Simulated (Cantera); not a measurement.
Cantera run:

```python
import numpy as np
import cantera as ct

gas_names = """
    C CCL CCL2 CCL3 CCL4 CH CHCL CHCL3 CH2 CH2CL2 CH3 CH3CL CH4 C2 C2CL2 C2CL4 C2CL6 C2H C2HCL
    C2H2,acetylene C2H2,vinylidene C2H3,vinyl C2H4 C2H5 C2H6 C3 C3H3,propargyl C3H4,allene C3H4,propyne
    C3H4,cyclo- C3H5,allyl C3H6,propylene C3H6,cyclo- C3H7,n-propyl C3H7,i-propyl C3H8 C4 C4H2
    C4H4,1,3-cyclo- C4H6,butadiene C4H6,2-butyne C4H6,cyclo- C4H8,1-butene C4H8,cis2-buten
    C4H8,tr2-butene C4H8,isobutene C4H8,cyclo- C4H9,n-butyl C4H9,i-butyl C4H9,s-butyl C4H9,t-butyl
    C4H10,isobutane C4H10,n-butane C5 C5H6,1,3cyclo- C5H8,cyclo- C5H10,1-pentene C5H10,cyclo-
    C5H11,pentyl C5H11,t-pentyl C5H12,n-pentane C5H12,i-pentane CH3C(CH3)2CH3 C6H2 C6H5,phenyl C6H6
    C6H10,cyclo- C6H12,1-hexene C6H12,cyclo- C6H13,n-hexyl C7H7,benzyl C7H8 C7H14,1-heptene
    C7H15,n-heptyl C7H16,n-heptane C8H8,styrene C8H10,ethylbenz C8H16,1-octene C8H17,n-octyl
    C8H18,isooctane C8H18,n-octane C9H19,n-nonyl C10H8,naphthale C10H21,n-decyl C12H9,o-bipheny
    C12H10,bipheny CL CL2 H HCL H2 Si SiC SiC2 SiC4H12 SiCL SiCL2 SiCL3 SiCL4 SiH SiHCL3 SiH2 SiH2CL2
    SiH3 SiH3CL SiH4 Si2 Si2C Si3
""".split()
cond_names = """
    C(gr) C6H6(L) C7H8(L) C8H18(L),n-octa Si(cr) Si(L) SiC(b)
""".split()


def load(file, names, dense=False):
    # The tables refer to 1 bar. Condensed volumes are neglected.
    table = {s.name: s for s in ct.Species.list_from_file(file)}
    out = []
    for n in names:
        d = dict(table[n].input_data)
        d["thermo"] = dict(d["thermo"], **{"reference-pressure": 1e5})
        if dense:
            d["equation-of-state"] = {"model": "constant-volume", "density": "1e6 g/cm^3"}
        out.append(ct.Species.from_dict(d))
    return out


gas = ct.Solution(thermo="ideal-gas", species=load("nasa_gas.yaml", gas_names))
cond = {s.name: ct.Solution(thermo="fixed-stoichiometry", species=[s], name=s.name)
        for s in load("nasa_condensed.yaml", cond_names, dense=True)}
atoms = {
    '(CH3)2SiCl2': {'C': 2, 'H': 6, 'Si': 1, 'CL': 2},
    'C3H8': {'C': 3, 'H': 8},
    'H2': {'H': 2},
}
top_T = {'C(gr)': 4500, 'SiC(b)': 3050}  # K; cautious upper limits of use, not melting points


def equilibrate(T, P, feed):
    n = {}
    for name, mol in feed.items():
        for a, k in atoms[name].items():
            n[a] = n.get(a, 0.0) + k * mol
    gas.TPX = T, P, n
    mass = sum(n.values()) * gas.mean_molecular_weight
    gas.equilibrate("TP")
    valid = [c for c in cond.values() if c.min_temp <= T <= top_T.get(c.name, c.max_temp)]
    mix = ct.Mixture([(gas, mass / gas.mean_molecular_weight)] + [(c, 0.0) for c in valid])
    mix.T, mix.P = T, P
    mix.equilibrate("TP", solver="vcs", rtol=1e-11, max_steps=5000)
    return mix


results = []
feed = {'(CH3)2SiCl2': 1, 'C3H8': 0.023, 'H2': 1100}  # mol
T = 1400  # K
P = 380  # Pa
mix = equilibrate(T, P, feed)
results.append((T, P, feed, dict(zip(mix.species_names, mix.species_moles))))
print(gas.report(threshold=1e-06))
for i in range(1, mix.n_phases):
    print(f"{mix.phase(i).name:16s} {mix.phase_moles(i):12.5e} mol")
```

Result:

```
       temperature   1400 K
          pressure   380 Pa
           density   6.7857e-05 kg/m^3
  mean mol. weight   2.0786 kg/kmol
   phase of matter   gas

                          1 kg             1 kmol
                     ---------------   ---------------
          enthalpy        1.5861e+07        3.2969e+07  J
   internal energy        1.0261e+07        2.1329e+07  J
           entropy         1.074e+05        2.2323e+05  J/K
    Gibbs function       -1.3449e+08       -2.7956e+08  J
 heat capacity c_p             15373             31954  J/K
 heat capacity c_v             11373             23640  J/K

                      mass frac. Y      mole frac. X     chem. pot. / RT
                     ---------------   ---------------   ---------------
               CH4        0.00012621        1.6352e-05           -50.021
    C2H2,acetylene        3.1496e-05        2.5143e-06           -28.106
                 H        3.8228e-05         7.883e-05           -11.989
               HCL          0.031768         0.0018112           -45.015
                H2           0.96803           0.99809           -23.979
     [ +104 minor]        4.5735e-06         2.016e-07

C(gr)             1.04540e+00 mol
Si(cr)            0.00000e+00 mol
SiC(b)            9.99945e-01 mol
```

Method: chemical equilibrium by Gibbs-energy minimisation in Cantera with the NASA 1993 tables (ideal gas, pure condensed phases). The feed counts by its element totals alone.
